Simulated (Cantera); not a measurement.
Reactions in the system C-N-Ti

Cantera with NASA thermochemical tables; ideal gases at 1 bar, condensed phases pure. Values are per mole of reaction as written; species without (g) are pure solids or liquids, kept so even where they would boil at 1 bar. TiN, TiC: taken at fixed stoichiometry.

N(g) + TiC → TiN + C

```tsv
T (K)	ΔH° (kJ)	ΔS° (J/K)	ΔG° (kJ)	log10 K
450	-627.2	-144.4	-562.3	65.27
525	-627.6	-145.0	-551.4	54.86
600	-627.8	-145.5	-540.5	47.06
675	-628.0	-145.8	-529.6	40.98
750	-628.1	-145.9	-518.7	36.12
825	-628.1	-146.0	-507.7	32.15
900	-628.1	-145.9	-496.8	28.83
975	-628.0	-145.8	-485.8	26.03
1050	-627.9	-145.7	-474.9	23.63
```
